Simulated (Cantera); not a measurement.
Cantera run:

```python
import numpy as np
import cantera as ct

gas_names = """
    C CN CO CO2 C2 CCN CNC C2N2 C2O C3 C3O2 C4 C4N2 C5 N NCO NO NO2 NO3 N2 N2O O O2 O3 Si SiC SiC2 SiN
    SiO SiO2 Si2 Si2C Si2N Si3
""".split()
cond_names = """
    C(gr) Si(cr) Si(L) SiC(b) SiO2(Lqz) SiO2(hqz) SiO2(L) Si2N2O(s) Si3N4(a)
""".split()


# ... load() reads the species with a 1 bar reference pressure and builds the phases ...
atoms = {
    'SiC': {'Si': 1, 'C': 1},
    'CO2': {'C': 1, 'O': 2},
    'N2': {'N': 2},
}
top_T = {'C(gr)': 4500, 'SiC(b)': 3050, 'Si2N2O(s)': 2100, 'Si3N4(a)': 2400}  # K; cautious upper limits of use, not melting points


# ... equilibrate(T, P, feed) seeds the gas with the atoms and calls Mixture.equilibrate('TP', solver="vcs", rtol=1e-11, max_steps=5000) ...
results = []
feed = {'SiC': 1, 'CO2': 0.39, 'N2': 8.2}  # mol
P = 98  # Pa
for T in [1050, 1125, 1200, 1275, 1350, 1425, 1500, 1575, 1650, 1725]:
    mix = equilibrate(T, P, feed)
    results.append((T, P, feed, dict(zip(mix.species_names, mix.species_moles))))
    x = sorted(zip(gas.X, gas.species_names), reverse=True)
    print(f"T = {T:g} K  P = {P:g} Pa  gas = {mix.phase_moles(0):.4g} mol")
    print("   x: " + "  ".join(f"{s} {v:.3e}" for v, s in x if v > 1e-05))
    print("   condensed (mol): " + ("  ".join(f"{mix.phase(i).name} {mix.phase_moles(i):.4g}"
          for i in range(1, mix.n_phases) if mix.phase_moles(i) > 1e-12) or "none"))
```

Output:

```
T = 1050 K  P = 98 Pa  gas = 7.98 mol
   x: N2 9.649e-01  CO 3.509e-02
   condensed (mol): C(gr) 1.11  Si2N2O(s) 0.5
T = 1125 K  P = 98 Pa  gas = 7.98 mol
   x: N2 9.649e-01  CO 3.509e-02
   condensed (mol): C(gr) 1.11  Si2N2O(s) 0.5
T = 1200 K  P = 98 Pa  gas = 7.98 mol
   x: N2 9.649e-01  CO 3.509e-02
   condensed (mol): C(gr) 1.11  Si2N2O(s) 0.5
T = 1275 K  P = 98 Pa  gas = 7.98 mol
   x: N2 9.649e-01  CO 3.509e-02
   condensed (mol): C(gr) 1.11  Si2N2O(s) 0.5
T = 1350 K  P = 98 Pa  gas = 7.98 mol
   x: N2 9.649e-01  CO 3.508e-02  SiO 1.599e-05
   condensed (mol): C(gr) 1.11  Si2N2O(s) 0.4999
T = 1425 K  P = 98 Pa  gas = 8.722 mol
   x: N2 9.253e-01  CO 7.446e-02  SiO 1.952e-04
   condensed (mol): SiC(b) 0.7406  Si2N2O(s) 0.1289
T = 1500 K  P = 98 Pa  gas = 8.741 mol
   x: N2 9.244e-01  CO 7.376e-02  SiO 1.798e-03
   condensed (mol): SiC(b) 0.7452  Si2N2O(s) 0.1195
T = 1575 K  P = 98 Pa  gas = 8.875 mol
   x: N2 9.180e-01  CO 6.887e-02  SiO 1.312e-02
   condensed (mol): SiC(b) 0.7788  Si2N2O(s) 0.05237
T = 1650 K  P = 98 Pa  gas = 8.98 mol
   x: N2 9.131e-01  CO 6.516e-02  SiO 2.170e-02  Si 3.328e-05
   condensed (mol): SiC(b) 0.8048
T = 1725 K  P = 98 Pa  gas = 8.981 mol
   x: N2 9.130e-01  CO 6.521e-02  SiO 2.163e-02  Si 1.508e-04
   condensed (mol): SiC(b) 0.8043
```

These are equilibrium values from Cantera (NASA tables, ideal gas, pure condensed phases), not measurements of a reactor. N2 is the only nitrogen source here; it is nearly inert below about 1500 K, so the nitride shown seldom forms there in practice. Mutual solubility and eutectic melting of coexisting phases are not modelled.
